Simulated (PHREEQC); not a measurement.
PHREEQC input (ion-association model, phreeqc.dat):

```
SOLUTION 1
  temp 25
  units mol/kgw
  pH 7 charge
  Cl 0.000176
  Pb 8.8e-05
  N(5) 0.15
END
```

Output (species under 1e-08 mol/kgw left out):

```
Initial solution 1.

-----------------------------Solution composition------------------------------

	Elements           Molality       Moles

	Cl                1.760e-04   1.760e-04
	N(5)              1.500e-01   1.500e-01
	Pb                8.800e-05   8.800e-05

----------------------------Description of solution----------------------------

                                       pH  =   0.916      Charge balance
                                       pe  =   4.000
    Specific Conductance (µS/cm,  25°C)  = 51055
                        Density (g/cm³)  =   1.00202
                               Volume (L)  =   1.00744
                        Activity of water  =   0.995
                 Ionic strength (mol/kgw)  =   1.502e-01
                       Mass of water (kg)  =   1.000e+00
                 Total alkalinity (eq/kg)  =  -1.500e-01
                       Temperature (°C)  =  25.00
                  Electrical balance (eq)  =   1.872e-14
 Percent error, 100*(Cat-|An|)/(Cat+|An|)  =   0.00
                               Iterations  =   7
                                  Total H  = 1.111624e+02
                                  Total O  = 5.595622e+01

----------------------------Distribution of species----------------------------

                                               Log       Log       Log    mole V
   Species          Molality    Activity  Molality  Activity     Gamma  cm³/mol

   H+              1.500e-01   1.213e-01    -0.824    -0.916    -0.092      0.00
   H2O             5.551e+01   9.949e-01     1.744    -0.002     0.000     18.07
Cl            1.760e-04
   Cl-             1.759e-04   1.296e-04    -3.755    -3.887    -0.133     18.40
   PbCl+           1.169e-07   8.880e-08    -6.932    -7.052    -0.119      8.13
N(5)          1.500e-01
   NO3-            1.500e-01   1.079e-01    -0.824    -0.967    -0.143     29.84
   PbNO3+          3.616e-05   2.746e-05    -4.442    -4.561    -0.119     (0)
Pb            8.800e-05
   Pb+2            5.172e-05   1.721e-05    -4.286    -4.764    -0.478    -14.73
   PbNO3+          3.616e-05   2.746e-05    -4.442    -4.561    -0.119     (0)
   PbCl+           1.169e-07   8.880e-08    -6.932    -7.052    -0.119      8.13

------------------------------Saturation indices-------------------------------

  Phase               SI** log IAP   log K(298 K,   1 atm)

  H2(g)            -9.88    -12.98   -3.10  H2
  H2O(g)           -1.51     -0.00    1.50  H2O
  O2(g)           -63.53    -66.42   -2.89  O2
  Pb(OH)2         -11.09     -2.94    8.15  Pb(OH)2

**For a gas, SI = log10(fugacity). Fugacity = pressure * phi / 1 atm.
  For ideal gases, phi = 1.
```

This is a speciation only: nothing precipitates in the calculation. Rows of some solids may be left out of the saturation table. The pe isn't typed and stays at its default of 4, so the indices of metals, sulfur and redox gases mean little.
